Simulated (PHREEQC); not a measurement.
PHREEQC input (ion-association model, wateq4f.dat):

```
SOLUTION 1
  temp 20
  units mol/kgw
  pH 7 charge
  K 0.43
  B 0.00086
  C(4) 0.0014
  Na 0.0028
END
```

Output (species under 1e-10 mol/kgw left out):

```
Initial solution 1.

-----------------------------Solution composition------------------------------

	Elements           Molality       Moles

	B                 8.600e-04   8.600e-04
	C(4)              1.400e-03   1.400e-03
	K                 4.300e-01   4.300e-01
	Na                2.800e-03   2.800e-03

----------------------------Description of solution----------------------------

                                       pH  =  13.617      Charge balance
                                       pe  =   4.000
                        Activity of water  =   0.985
                 Ionic strength (mol/kgw)  =   4.342e-01
                       Mass of water (kg)  =   1.000e+00
                 Total alkalinity (eq/kg)  =   4.328e-01
                       Total CO2 (mol/kg)  =   1.400e-03
                       Temperature (°C)  =  20.00
                  Electrical balance (eq)  =  -9.925e-14
 Percent error, 100*(Cat-|An|)/(Cat+|An|)  =  -0.00
                               Iterations  =  10
                                  Total H  = 1.114433e+02
                                  Total O  = 5.594214e+01

----------------------------Distribution of species----------------------------

                                               Log       Log       Log    mole V
   Species          Molality    Activity  Molality  Activity     Gamma  cm³/mol

   OH-             4.291e-01   2.772e-01    -0.367    -0.557    -0.190     (0)
   H2O             5.551e+01   9.853e-01     1.744    -0.006     0.000     18.05
B             8.600e-04
   H2BO3-          8.600e-04   5.225e-04    -3.066    -3.282    -0.216     (0)
   H3BO3           2.175e-08   2.404e-08    -7.662    -7.619     0.043     (0)
C(4)          1.400e-03
   CO3-2           1.386e-03   3.360e-04    -2.858    -3.474    -0.615     (0)
   NaCO3-          1.373e-05   9.632e-06    -4.862    -5.016    -0.154     (0)
   HCO3-           2.744e-07   1.925e-07    -6.562    -6.715    -0.154     (0)
   NaHCO3          1.949e-10   2.154e-10    -9.710    -9.667     0.043     (0)
K             4.300e-01
   K+              4.300e-01   2.820e-01    -0.367    -0.550    -0.183     (0)
Na            2.800e-03
   Na+             2.786e-03   1.990e-03    -2.555    -2.701    -0.146     (0)
   NaCO3-          1.373e-05   9.632e-06    -4.862    -5.016    -0.154     (0)
   NaHCO3          1.949e-10   2.154e-10    -9.710    -9.667     0.043     (0)

------------------------------Saturation indices-------------------------------

  Phase               SI** log IAP   log K(293 K,   1 atm)

  CO2(g)          -12.54    -13.94   -1.41  CO2
  H2(g)           -35.23    -38.36   -3.13  H2
  H2O(g)           -1.65     -0.01    1.64  H2O
  Nahcolite        -8.82     -9.42   -0.59  NaHCO3
  Natron           -7.43     -8.94   -1.51  Na2CO3:10H2O
  O2(g)           -14.45    -17.31   -2.85  O2
  Thermonatrite    -9.04     -8.88    0.16  Na2CO3:H2O
  Trona           -17.74    -18.31   -0.57  NaHCO3:Na2CO3:2H2O

**For a gas, SI = log10(fugacity). Fugacity = pressure * phi / 1 atm.
  For ideal gases, phi = 1.
```

This is a speciation only: nothing precipitates in the calculation. Species that the database lacks are ignored. Rows of some solids may be left out of the saturation table. The pe isn't typed and stays at its default of 4, so the indices of metals, sulfur and redox gases mean little.
